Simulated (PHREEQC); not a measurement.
Solution A (29 mmol/kgw (CH3)4NF and 0.24 mmol/kgw H3AsO3) is mixed with solution B (0.005 mol NaHS and 0.0033 mol K2SiO3 per kg of water) at 25 °C; shares are by mass of water, 1 kg in all. The system is closed to oxygen. The system is closed to CO2. Solids allowed: Quartz, Arsenolite, As2S3(am). Others were left out.

Computed with PHREEQC (ion-association model, wateq4f.dat).

| share of solution B | pH | H3AsO3 (mol/kgw) | H3SiO4- (mol/kgw) | H2AsO3- (mol/kgw) | AsS(OH)(HS)- (mol/kgw) |
|---|---|---|---|---|---|
| 0 | 7.15 | 0.000237 | 0 | 2.80e-6 | 0 |
| 0.1 | 10.38 | 7.96e-6 | 0.000266 | 0.000159 | 4.92e-5 |
| 0.2 | 10.72 | 3.26e-6 | 0.000592 | 0.000142 | 4.64e-5 |
| 0.3 | 10.91 | 1.86e-6 | 0.000917 | 0.000124 | 4.18e-5 |
| 0.4 | 11.04 | 1.19e-6 | 0.00124 | 0.000106 | 3.65e-5 |
| 0.5 | 11.14 | 7.90e-7 | 0.00156 | 8.83e-5 | 3.09e-5 |
| 0.6 | 11.22 | 5.27e-7 | 0.00188 | 7.04e-5 | 2.50e-5 |
| 0.7 | 11.28 | 3.40e-7 | 0.00220 | 5.27e-5 | 1.90e-5 |
| 0.8 | 11.34 | 1.99e-7 | 0.00252 | 3.50e-5 | 1.28e-5 |
| 0.9 | 11.39 | 8.86e-8 | 0.00283 | 1.75e-5 | 6.44e-6 |
| 1 | 11.44 | 0 | 0.00315 | 0 | 0 |

Complexes and solids missing from the database can't appear. The polysulfide entries of wateq4f.dat were taken out for this run. (CH3)4N+ isn't in the database: it is added as a free cation with an ion size of 4 Å. SiF6-2 is the database's only silicon fluoride.
